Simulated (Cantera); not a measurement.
# Reactions in the system N-O-Zr

Standard-state values (1 bar) from the NASA 1993 polynomials, evaluated with Cantera. Values are per mole of reaction as written; species without (g) are pure solids or liquids, kept so even where they would boil at 1 bar.

ZrO2 + 2 N2(g) ⇌ 2 N2O(g) + Zr

```json
[
 {"T (K)": "300", "ΔH° (kJ)": "1260.6", "ΔS° (J/K)": "45.2", "ΔG° (kJ)": "1247.1", "log10 K": "-217.13", "condensed phases": "ZrO2(monoclinic), Zr(α)"},
 {"T (K)": "1098", "ΔH° (kJ)": "1256.8", "ΔS° (J/K)": "36.9", "ΔG° (kJ)": "1216.3", "log10 K": "-57.86", "condensed phases": "ZrO2(monoclinic), Zr(α)"},
 {"T (K)": "1198", "ΔH° (kJ)": "1260.7", "ΔS° (J/K)": "40.4", "ΔG° (kJ)": "1212.3", "log10 K": "-52.86", "condensed phases": "ZrO2(monoclinic), Zr(β)"},
 {"T (K)": "1298", "ΔH° (kJ)": "1260.5", "ΔS° (J/K)": "40.2", "ΔG° (kJ)": "1208.3", "log10 K": "-48.62", "condensed phases": "ZrO2(monoclinic), Zr(β)"},
 {"T (K)": "1398", "ΔH° (kJ)": "1260.2", "ΔS° (J/K)": "40.0", "ΔG° (kJ)": "1204.3", "log10 K": "-45.00", "condensed phases": "ZrO2(monoclinic), Zr(β)"},
 {"T (K)": "1498", "ΔH° (kJ)": "1254.2", "ΔS° (J/K)": "35.9", "ΔG° (kJ)": "1200.4", "log10 K": "-41.86", "condensed phases": "ZrO2(tetragonal), Zr(β)"},
 {"T (K)": "1598", "ΔH° (kJ)": "1254.7", "ΔS° (J/K)": "36.2", "ΔG° (kJ)": "1196.8", "log10 K": "-39.12", "condensed phases": "ZrO2(tetragonal), Zr(β)"},
 {"T (K)": "1698", "ΔH° (kJ)": "1255.2", "ΔS° (J/K)": "36.6", "ΔG° (kJ)": "1193.2", "log10 K": "-36.70", "condensed phases": "ZrO2(tetragonal), Zr(β)"},
 {"T (K)": "1798", "ΔH° (kJ)": "1255.9", "ΔS° (J/K)": "37.0", "ΔG° (kJ)": "1189.5", "log10 K": "-34.56", "condensed phases": "ZrO2(tetragonal), Zr(β)"},
 {"T (K)": "1898", "ΔH° (kJ)": "1256.8", "ΔS° (J/K)": "37.4", "ΔG° (kJ)": "1185.8", "log10 K": "-32.63", "condensed phases": "ZrO2(tetragonal), Zr(β)"},
 {"T (K)": "1998", "ΔH° (kJ)": "1257.7", "ΔS° (J/K)": "37.9", "ΔG° (kJ)": "1182.0", "log10 K": "-30.90", "condensed phases": "ZrO2(tetragonal), Zr(β)"},
 {"T (K)": "2098", "ΔH° (kJ)": "1258.8", "ΔS° (J/K)": "38.5", "ΔG° (kJ)": "1178.2", "log10 K": "-29.33", "condensed phases": "ZrO2(tetragonal), Zr(β)"}
]
```
